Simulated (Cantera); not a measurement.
Predominance diagram of V at 1200 K against the partial pressures of O2 and N2 (log10, bar). Source: NASA polynomial tables (part measured, part estimated), evaluated in Cantera. Candidates: V(s), VN(s), VO(s), V2O3(s), V2O4(s), V2O5(l). Only these pure phases compete in this equilibrium. VN, VO: taken at fixed stoichiometry. Not in the tables: V3O5 to V6O13, V2N.

```
log p(N2) \ log p(O2)
        columns: -23, -21.5, -19.9, -18.4, -16.9, -15.3, -13.8, -12.3, -10.7, -9.2, -7.7, -6.1, -4.6, -3.1, -1.5, 0
      1  A A A B B B B B B C C C C C D D
   -1.4  A A B B B B B B B C C C C C D D
   -3.8  A B B B B B B B B C C C C C D D
   -6.1  E B B B B B B B B C C C C C D D
   -8.5  E B B B B B B B B C C C C C D D
  -10.9  E B B B B B B B B C C C C C D D
  -13.2  E B B B B B B B B C C C C C D D
  -15.6  E B B B B B B B B C C C C C D D
    -18  E B B B B B B B B C C C C C D D
```

A: VN(s); B: V2O3(s); C: V2O4(s); D: V2O5(l); E: VO(s).
